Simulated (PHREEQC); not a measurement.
0.051 g of hydrous ferric oxide (600 m²/g; 0.2 weak and 0.005 strong sites per Fe, Dzombak-Morel constants, diffuse double layer) in 1 kg of water with 0.005 mol/kgw of an inert sodium salt and 8.3e-07 mol SrCl2 and 2e-07 mol NaF, at 25 °C; the pH is set by adding NaOH or the inert anion's acid. O2 is buffered at 0.21 atm. No CO2 enters from the air. Precipitation was switched off in this run.

Base run: PHREEQC, ion-association model, wateq4f.dat. Each further column changes one thing. The table gives F sorbed (%).

| pH | base | no electrostatic term (-no_edl) | background salt from 0.005 to 0.0005 mol/kgw | oxide from 0.051 to 0.26 g/kgw | 2e-05 mol/kgw CdCl2 added |
|---|---|---|---|---|---|
| 3 | 84.4 | 0.1 | (withheld) | 96.4 | 84.3 |
| 4 | 84.9 | 0.2 | (withheld) | 96.6 | 84.8 |
| 4.5 | 77.0 | 0.3 | 88.1 | 94.5 | (withheld) |
| 5.5 | 42.9 | 0.3 | 54.1 | 79.3 | 42.9 |
| 6.5 | 10.2 | 0.3 | 12.3 | 36.6 | 10.8 |
| 7.5 | 1.3 | 0.4 | (withheld) | 6.5 | 1.7 |
| 8 | 0.5 | 0.4 | 0.5 | (withheld) | 0.7 |
| 9 | 0.1 | 0.2 | 0.0 | 0.3 | 0.1 |

**Question.** Complete the blanks.

**Answer.** 
- 3, background salt from 0.005 to 0.0005 mol/kgw: 93.5
- 4, background salt from 0.005 to 0.0005 mol/kgw: 93.6
- 4.5, 2e-05 mol/kgw CdCl2 added: 76.9
- 7.5, background salt from 0.005 to 0.0005 mol/kgw: 1.5
- 8, oxide from 0.051 to 0.26 g/kgw: 2.3

The oxide is taken as insoluble; below pH 4 it would dissolve.
